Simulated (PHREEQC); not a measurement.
Predominance of Ag at 25 °C: total Ag 0.0006 mol/kgw, in an inert sodium salt; pH is set by adding NaOH or an inert acid, and the ionic strength runs from 0.0034 to 0.14 mol/kgw over the map. No CO2 enters from the air. The second axis is pe, inside the stability field of water, with full redox equilibrium. The run lets Ag2O, AgMetal precipitate or redissolve, and no other solid.  Each point names the form that holds most of the Ag.

The numbers come from PHREEQC with the ion-association model, wateq4f.dat.

Which form predominates at each of these points? (1) pH 4, pe 12.5 (Eh 0.74 V); (2) pH 9, pe -5.5 (Eh -0.33 V); (3) pH 2, pe 0.5 (Eh 0.03 V).

(1) Ag+; (2) AgMetal (solid); (3) AgMetal (solid).

Phases and species missing from the database can't appear, and slow reactions may keep a real system off this map.
